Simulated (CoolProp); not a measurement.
Acetone at 376.03 K and 0.191 MPa is throttled through a valve to 0.0193 MPa with no heat exchange. Each further row changes one setting.

Values from CoolProp's reference Helmholtz-energy equation of state, Lemmon 2006. It is a short technical equation, of lower accuracy than the large ones.

| case | temperature change (K) | final density (kg/m³) |
|---|---|---|
| as stated | -7.3 | 0.368 |
| outlet pressure 0.00579 MPa | -7.9 | 0.110 |
| outlet pressure 0.0251 MPa | -7.1 | 0.479 |
